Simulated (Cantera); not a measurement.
## Dilute partial oxidation

An isothermal, constant-pressure homogeneous reactor starts with 0.680 % C2H6, 2.14 % O2, 97.2 % N2, equivalence ratio 1.1, at 1025 K and 2.57 atm.

Model: GRI-Mech 3.0 (53 species, 325 reactions), integrated in Cantera. The temperature is held fixed by assumption; the heat of reaction is taken as removed at once.

```tsv
t (s)	x C2H6	x O2	x C2H	x CH4	x O	x H
1.00e-6	0.00680	0.0214	<1e-12	<1e-12	<1e-12	<1e-12
6.09e-6	0.00680	0.0214	<1e-12	1.03e-12	<1e-12	<1e-12
3.71e-5	0.00680	0.0214	<1e-12	3.76e-11	<1e-12	<1e-12
0.000226	0.00680	0.0214	<1e-12	1.28e-9	<1e-12	5.21e-12
0.00137	0.00680	0.0214	<1e-12	3.03e-8	1.41e-12	2.03e-11
0.00837	0.00680	0.0214	<1e-12	2.74e-7	3.21e-12	5.28e-11
0.0509	0.00679	0.0214	<1e-12	1.19e-6	1.47e-11	2.59e-10
0.310	0.000588	0.0148	6.91e-12	4.34e-5	1.42e-7	8.68e-7
1.89	4.74e-12	4.56e-6	<1e-12	1.82e-7	4.91e-10	5.25e-7
11.5	<1e-12	4.49e-8	<1e-12	1.76e-7	<1e-12	2.35e-8
70.0	<1e-12	1.44e-9	<1e-12	1.76e-7	<1e-12	4.68e-9
```
x: mole fraction; the columns are a selection and need not sum to one.

Equilibrium at this temperature and pressure: C2H6 <1e-12, O2 <1e-12, C2H <1e-12, CH4 3.94e-10, O <1e-12, H 1.53e-10 (gas phase only).
